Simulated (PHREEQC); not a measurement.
Predominance of As at 25 °C: total As 0.004 mol/kgw, S(6) 0.024, in an inert sodium salt; pH is set by adding NaOH or an inert acid, and the ionic strength runs from 0.18 to 0.36 mol/kgw over the map. No CO2 enters from the air. The second axis is pe, inside the stability field of water, with full redox equilibrium. Solids allowed: Arsenolite, Orpiment, As_native, Realgar. Others were left out.  Each point names the form that holds most of the As.

All values are PHREEQC results (ion-association model, wateq4f.dat), not measurements.

**Question.** Which form predominates at each of these points? (1) pH 4, pe 14 (Eh 0.83 V); (2) pH 4, pe 12 (Eh 0.71 V); (3) pH 9, pe 10 (Eh 0.59 V); (4) pH 5, pe 1 (Eh 0.06 V); (5) pH 10, pe -1 (Eh -0.06 V); (6) pH 1, pe 12 (Eh 0.71 V).

**Answer.** (1) H2AsO4-; (2) H2AsO4-; (3) HAsO4-2; (4) H3AsO3 (aq); (5) HAsO4-2; (6) H3AsO4 (aq).

Phases and species missing from the database can't appear, and slow reactions may keep a real system off this map.
